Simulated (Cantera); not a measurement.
A Cantera script and what it prints.

```python
import numpy as np
import cantera as ct

gas_names = """
    C CF CF2 CF3 CF4 CH CHF3 CH2 CH2F2 CH3 CH3F CH4 C2 C2F2 C2F4 C2H C2HF C2H2,acetylene C2H2,vinylidene
    C2H3,vinyl C2H4 C2H5 C2H6 C3 C3H3,propargyl C3H4,allene C3H4,propyne C3H4,cyclo- C3H5,allyl
    C3H6,propylene C3H6,cyclo- C3H7,n-propyl C3H7,i-propyl C3H8 C4 C4H2 C4H4,1,3-cyclo- C4H6,butadiene
    C4H6,2-butyne C4H6,cyclo- C4H8,1-butene C4H8,cis2-buten C4H8,tr2-butene C4H8,isobutene C4H8,cyclo-
    C4H9,n-butyl C4H9,i-butyl C4H9,s-butyl C4H9,t-butyl C4H10,isobutane C4H10,n-butane C5 C5H6,1,3cyclo-
    C5H8,cyclo- C5H10,1-pentene C5H10,cyclo- C5H11,pentyl C5H11,t-pentyl C5H12,n-pentane C5H12,i-pentane
    CH3C(CH3)2CH3 C6H2 C6H5,phenyl C6H6 C6H10,cyclo- C6H12,1-hexene C6H12,cyclo- C6H13,n-hexyl
    C7H7,benzyl C7H8 C7H14,1-heptene C7H15,n-heptyl C7H16,n-heptane C8H8,styrene C8H10,ethylbenz
    C8H16,1-octene C8H17,n-octyl C8H18,isooctane C8H18,n-octane C9H19,n-nonyl C10H8,naphthale
    C10H21,n-decyl C12H9,o-bipheny C12H10,bipheny F F2 H HF H2 H2F2 H3F3 H4F4 H5F5 H6F6 H7F7 Si SiC SiC2
    SiC4H12 SiF SiF2 SiF3 SiF4 SiH SiHF3 SiH2 SiH2F2 SiH3 SiH3F SiH4 Si2 Si2C Si3
""".split()
cond_names = """
    C(gr) C6H6(L) C7H8(L) C8H18(L),n-octa Si(cr) Si(L) SiC(b)
""".split()


def load(file, names, dense=False):
    # The tables refer to 1 bar. Condensed volumes are neglected.
    table = {s.name: s for s in ct.Species.list_from_file(file)}
    out = []
    for n in names:
        d = dict(table[n].input_data)
        d["thermo"] = dict(d["thermo"], **{"reference-pressure": 1e5})
        if dense:
            d["equation-of-state"] = {"model": "constant-volume", "density": "1e6 g/cm^3"}
        out.append(ct.Species.from_dict(d))
    return out


gas = ct.Solution(thermo="ideal-gas", species=load("nasa_gas.yaml", gas_names))
cond = {s.name: ct.Solution(thermo="fixed-stoichiometry", species=[s], name=s.name)
        for s in load("nasa_condensed.yaml", cond_names, dense=True)}
atoms = {
    'SiF4': {'Si': 1, 'F': 4},
    'C2H4': {'C': 2, 'H': 4},
    'H2': {'H': 2},
}
top_T = {'C(gr)': 4500, 'SiC(b)': 3050}  # K; cautious upper limits of use, not melting points


def equilibrate(T, P, feed):
    n = {}
    for name, mol in feed.items():
        for a, k in atoms[name].items():
            n[a] = n.get(a, 0.0) + k * mol
    gas.TPX = T, P, n
    mass = sum(n.values()) * gas.mean_molecular_weight
    gas.equilibrate("TP")
    valid = [c for c in cond.values() if c.min_temp <= T <= top_T.get(c.name, c.max_temp)]
    mix = ct.Mixture([(gas, mass / gas.mean_molecular_weight)] + [(c, 0.0) for c in valid])
    mix.T, mix.P = T, P
    mix.equilibrate("TP", solver="vcs", rtol=1e-11, max_steps=5000)
    return mix


results = []
feed = {'SiF4': 1, 'C2H4': 0.022, 'H2': 22}  # mol
P = 133.322  # Pa
for T in [1148, 1173, 1198, 1223, 1248, 1273, 1298, 1323, 1348, 1373, 1398, 1423]:
    mix = equilibrate(T, P, feed)
    results.append((T, P, feed, dict(zip(mix.species_names, mix.species_moles))))

top = {s: max(r[3][s] / sum(r[3][g] for g in gas_names) for r in results) for s in gas_names}
cols = sorted((s for s in top if top[s] > 1e-05), key=lambda s: -top[s])[:8]
seen = [c for c in cond_names if any(r[3].get(c, 0) > 1e-12 for r in results)]
print("log10 of partial pressures in bar; condensed amounts in mol")
print(f"{'T/K':>10s}" + "".join(f"{s[:9]:>10s}" for s in cols + seen))
for T, P, feed, n in results:
    ng = sum(n[g] for g in gas_names)
    print(f"{T:10.4g}" + "".join(f"{np.log10(max(n[s] / ng * P / 1e5, 1e-99)):10.3f}" for s in cols)
          + "".join(f"{n.get(c, 0):10.4g}" for c in seen))
```

Result:

```
log10 of partial pressures in bar; condensed amounts in mol
       T/K        H2      SiF4        HF      SiF3      SiF2     SiHF3         H       CH4     C(gr)    SiC(b)
      1148    -2.895    -4.249    -5.581    -6.284    -8.214    -6.313    -8.592    -7.414   0.03642  0.006909
      1173    -2.895    -4.251    -5.475    -6.149    -7.973    -6.291    -8.376    -7.502   0.03437  0.009085
      1198    -2.896    -4.255    -5.373    -6.020    -7.742    -6.270    -8.169    -7.586   0.03187   0.01167
      1223    -2.896    -4.259    -5.276    -5.897    -7.522    -6.251    -7.970    -7.667   0.02891   0.01471
      1248    -2.896    -4.264    -5.183    -5.780    -7.311    -6.234    -7.779    -7.745   0.02546   0.01822
      1273    -2.897    -4.271    -5.095    -5.669    -7.109    -6.218    -7.595    -7.820    0.0215   0.02222
      1298    -2.897    -4.278    -5.010    -5.563    -6.916    -6.205    -7.419    -7.893   0.01703   0.02672
      1323    -2.898    -4.287    -4.929    -5.463    -6.731    -6.193    -7.249    -7.963   0.01205   0.03173
      1348    -2.898    -4.299    -4.851    -5.368    -6.555    -6.183    -7.085    -8.031  0.006585    0.0372
      1373    -2.899    -4.312    -4.778    -5.279    -6.386    -6.176    -6.927    -8.096 0.0006793   0.04311
      1398    -2.900    -4.328    -4.726    -5.176    -6.186    -6.152    -6.775    -8.237         0   0.04382
      1423    -2.901    -4.347    -4.676    -5.082    -6.001    -6.134    -6.628    -8.362         0   0.04385
```

Method: chemical equilibrium by Gibbs-energy minimisation in Cantera with the NASA 1993 tables (ideal gas, pure condensed phases). The tables' values for SiF3, SiF2 are old estimates; treat these amounts as uncertain.
